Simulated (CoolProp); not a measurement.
A single-stage vapour-compression cycle with the fluid: evaporating at 274.15 K (dew point), condensing at 336.15 K (bubble point), superheat 0 K, subcooling 2 K, compressor efficiency 0.8, no pressure losses. The same conditions are run with several fluids, on thermodynamics alone (safety and materials aside).

The numbers come from the reference Helmholtz-energy equation of state of each fluid (cis-2-butene: Lemmon 2005; R404A: Lemmon 2003; trans-2-butene: Lemmon 2005; isobutene: Lemmon 2005; R143a: Lemmon and Jacobsen 2000; isopentane: Lemmon 2006) in CoolProp. Blends and air are pseudo-pure fits.

| fluid | cooling COP | pressure ratio | discharge temperature (K) | refrigerating effect (kJ/kg) | volumetric capacity (kJ/m³) |
|---|---|---|---|---|---|
| cis-2-butene | 2.77 | 6.84 | 351.4 | 280 | 653 |
| R404A | 1.77 | 4.97 | 349.7 | 67.9 | 2130 |
| trans-2-butene | 2.71 | 6.59 | 345.3 | 263 | 688 |
| isobutene | 2.62 | 6.11 | 342.6 | 238 | 850 |
| R143a | 1.87 | 4.79 | 351.7 | 81.8 | 2300 |
| isopentane | 2.65 | 8.22 | 336.2 | 224 | 262 |

The compression ends wet for: isopentane.
